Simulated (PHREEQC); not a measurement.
Consider water at 65 °C with 7.4 mmol/kgw MnSO4, 0.86 mmol/kgw SrCl2 and 14 mmol/kgw TMAH. Closed to the air; pH follows from the charge balance.

The numbers come from PHREEQC with the ion-association model, phreeqc.dat.

This is a speciation only: nothing precipitates in the calculation.

Task: Predict the pH, ionic strength.

Result: pH 10.69; ionic strength 0.0306 mol/kgw.

Task: In which forms is S present?

Result: SO4-2 92 %, MnSO4 4.0 %, SrSO4 3.9 % of the S.

Saturation is exceeded, for instance for Celestite; the values hold only as long as no solid forms. (CH3)4N+ isn't in the database: it is added as a free cation with an ion size of 4 Å. Away from 25 °C the constants follow the database's enthalpies or fits; those with neither stay at their 25 °C values.
